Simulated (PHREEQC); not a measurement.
# Copper plating or etch bath: speciation

Solution (67 °C): 0.0038 mol/kgw CuCl2, 0.035 mol/kgw HCl and 0.00015 mol/kgw FeCl3. Closed to the air; pH follows from the charge balance.

The numbers come from PHREEQC with the ion-association model, phreeqc.dat.

Problem. Give the saturation index SI = log(IAP/K) of Hematite (Fe2O3), Goethite (FeOOH), before anything precipitates. Which could form?

Solution. Hematite +5.89; Goethite +1.86. Supersaturated: Hematite, Goethite. (pH 1.53.)

Away from 25 °C the constants follow the database's enthalpies or fits; those with neither stay at their 25 °C values.
